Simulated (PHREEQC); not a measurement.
Part of a PHREEQC output (ion-association model, phreeqc.dat) (species under 1e-09 mol/kgw left out):

```
Initial solution 1.

-----------------------------Solution composition------------------------------

	Elements           Molality       Moles

	F                 1.339e-01   1.339e-01
	K                 3.900e-03   3.900e-03
	P                 4.000e-02   4.000e-02
	Si                1.100e-05   1.100e-05

----------------------------Description of solution----------------------------

                                       pH  =   1.797      Charge balance
                                       pe  =   4.000
    Specific Conductance (µS/cm,  25°C)  = 6643
                        Density (g/cm³)  =   1.00045
                               Volume (L)  =   1.00630
                        Activity of water  =   0.997
                 Ionic strength (mol/kgw)  =   2.194e-02
                       Mass of water (kg)  =   1.000e+00
                 Total alkalinity (eq/kg)  =  -1.700e-01
                       Temperature (°C)  =  25.00
                  Electrical balance (eq)  =  -1.581e-14
 Percent error, 100*(Cat-|An|)/(Cat+|An|)  =  -0.00
                               Iterations  =  20
                                  Total H  = 1.112624e+02
                                  Total O  = 5.566622e+01

----------------------------Distribution of species----------------------------

                                               Log       Log       Log    mole V
   Species          Molality    Activity  Molality  Activity     Gamma  cm³/mol

   H+              1.803e-02   1.598e-02    -1.744    -1.797    -0.053      0.00
   H2O             5.551e+01   9.967e-01     1.744    -0.001     0.000     18.07
F             1.339e-01
   HF              1.223e-01   1.229e-01    -0.913    -0.910     0.002     12.50
   F-              5.952e-03   5.130e-03    -2.225    -2.290    -0.065     -1.21
   HF2-            2.794e-03   2.419e-03    -2.554    -2.616    -0.062     22.17
   SiF6-2          1.100e-05   6.285e-06    -4.959    -5.202    -0.243     43.01
K             3.900e-03
   K+              3.900e-03   3.364e-03    -2.409    -2.473    -0.064      9.11
P             4.000e-02
   H3PO4           2.684e-02   2.697e-02    -1.571    -1.569     0.002     47.41
   H2PO4-          1.316e-02   1.147e-02    -1.881    -1.941    -0.060     33.34
   HPO4-2          7.800e-08   4.457e-08    -7.108    -7.351    -0.243      7.15
Si            1.100e-05
   SiF6-2          1.100e-05   6.285e-06    -4.959    -5.202    -0.243     43.01

------------------------------Saturation indices-------------------------------

  Phase               SI** log IAP   log K(298 K,   1 atm)

  Chalcedony      -10.91    -14.46   -3.55  SiO2
  H2(g)           -11.64    -14.74   -3.10  H2
  H2O(g)           -1.50     -0.00    1.50  H2O
  O2(g)           -60.00    -62.90   -2.89  O2
  Quartz          -10.48    -14.46   -3.98  SiO2
  SiO2(a)         -11.75    -14.46   -2.71  SiO2

**For a gas, SI = log10(fugacity). Fugacity = pressure * phi / 1 atm.
  For ideal gases, phi = 1.
```

### Question
What share of the F does its main species hold, and what mean charge does dissolved F carry?

### Answer
HF holds 91 % of the F; over all its species the charge per F is -0.07.

This is a speciation only: nothing precipitates in the calculation. SiF6-2 is the database's only silicon fluoride. Rows of some solids may be left out of the saturation table. The pe isn't typed and stays at its default of 4, so the indices of metals, sulfur and redox gases mean little. The printed conductance leaves out ions that have no diffusion coefficient in the database.
